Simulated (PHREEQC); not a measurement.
Part of a PHREEQC output (ion-association model, phreeqc.dat) (species under 1e-09 mol/kgw left out):

```
Initial solution 1.

-----------------------------Solution composition------------------------------

	Elements           Molality       Moles

	Al                2.200e-04   2.200e-04
	C(4)              1.416e-03   1.416e-03  Equilibrium with CO2(g)
	Mg                1.300e-01   1.300e-01
	S(6)              1.303e-01   1.303e-01

----------------------------Description of solution----------------------------

                                       pH  =   4.553      Charge balance
                                       pe  =   4.000
    Specific Conductance (µS/cm,  70°C)  = 14382
                        Density (g/cm³)  =   0.99268
                               Volume (L)  =   1.02325
                        Activity of water  =   0.997
                 Ionic strength (mol/kgw)  =   1.563e-01
                       Mass of water (kg)  =   1.000e+00
                 Total alkalinity (eq/kg)  =   4.694e-15
                       Total CO2 (mol/kg)  =   1.416e-03
                       Temperature (°C)  =  70.00
                  Electrical balance (eq)  =   3.567e-15
 Percent error, 100*(Cat-|An|)/(Cat+|An|)  =   0.00
                               Iterations  =  15
                                  Total H  = 1.110128e+02
                                  Total O  = 5.603053e+01

----------------------------Distribution of species----------------------------

                                               Log       Log       Log    mole V
   Species          Molality    Activity  Molality  Activity     Gamma  cm³/mol

   H+              3.529e-05   2.800e-05    -4.452    -4.553    -0.100      0.00
   OH-             8.137e-09   5.753e-09    -8.090    -8.240    -0.151     -3.54
   H2O             5.551e+01   9.971e-01     1.744    -0.001     0.000     18.43
Al            2.200e-04
   AlSO4+          9.803e-05   7.133e-05    -4.009    -4.147    -0.138     (0)
   Al(OH)2+        4.744e-05   3.530e-05    -4.324    -4.452    -0.128     (0)
   Al(SO4)2-       4.217e-05   3.069e-05    -4.375    -4.513    -0.138     (0)
   AlOH+2          2.014e-05   6.169e-06    -4.696    -5.210    -0.514    -28.63
   Al+3            9.601e-06   1.198e-06    -5.018    -5.922    -0.904    -43.84
   Al(OH)3         2.042e-06   2.116e-06    -5.690    -5.674     0.016     (0)
   Al(OH)4-        5.787e-07   4.211e-07    -6.238    -6.376    -0.138     (0)
   AlHSO4+2        1.112e-09   3.299e-10    -8.954    -9.482    -0.528     (0)
C(4)          1.416e-03
   CO2             1.374e-03   1.425e-03    -2.862    -2.846     0.016     36.77
   HCO3-           3.352e-05   2.494e-05    -4.475    -4.603    -0.128     26.49
   MgHCO3+         7.635e-06   5.480e-06    -5.117    -5.261    -0.144      6.18
   (CO2)2          1.136e-07   1.178e-07    -6.945    -6.929     0.016     73.54
   MgCO3           1.578e-09   1.636e-09    -8.802    -8.786     0.016    -17.09
Mg            1.300e-01
   MgSO4           9.100e-02   9.434e-02    -1.041    -1.025     0.016      6.87
   Mg+2            3.899e-02   1.296e-02    -1.409    -1.888    -0.479    -22.44
   MgHCO3+         7.635e-06   5.480e-06    -5.117    -5.261    -0.144      6.18
   MgOH+           7.511e-08   5.719e-08    -7.124    -7.243    -0.118     (0)
   MgCO3           1.578e-09   1.636e-09    -8.802    -8.786     0.016    -17.09
S(6)          1.303e-01
   MgSO4           9.100e-02   9.434e-02    -1.041    -1.025     0.016      6.87
   SO4-2           3.902e-02   1.135e-02    -1.409    -1.945    -0.536     17.74
   HSO4-           1.294e-04   9.550e-05    -3.888    -4.020    -0.132     41.88
   AlSO4+          9.803e-05   7.133e-05    -4.009    -4.147    -0.138     (0)
   Al(SO4)2-       4.217e-05   3.069e-05    -4.375    -4.513    -0.138     (0)
   AlHSO4+2        1.112e-09   3.299e-10    -8.954    -9.482    -0.528     (0)

------------------------------Saturation indices-------------------------------

  Phase               SI** log IAP   log K(343 K,   1 atm)

  Al(OH)3(a)       -0.52      7.73    8.25  Al(OH)3
  CO2(g)           -1.00     -2.85   -1.85  CO2	 Pressure   0.1 atm, phi 1.000
  Gibbsite          1.81      7.73    5.92  Al(OH)3
  H2(g)           -17.29    -20.42   -3.14  H2
  H2O(g)           -0.52     -0.00    0.51  H2O
  O2(g)           -35.83    -38.91   -3.09  O2

**For a gas, SI = log10(fugacity). Fugacity = pressure * phi / 1 atm.
  For ideal gases, phi = 1.
```

Problem. What share of the S does its main species hold, and what mean charge does dissolved S carry?

Solution. MgSO4 holds 70 % of the S; over all its species the charge per S is -0.60.

This is a speciation only: nothing precipitates in the calculation. Examples of supersaturated solids here: Gibbsite (slow to form). Others may be too. Complexes and solids missing from the database can't appear. Away from 25 °C the constants follow the database's enthalpies or fits; those with neither stay at their 25 °C values. Rows of some solids may be left out of the saturation table. The pe isn't typed and stays at its default of 4, so the indices of metals, sulfur and redox gases mean little. Solids whose constants lack an enthalpy keep their 25 °C log K in the table.
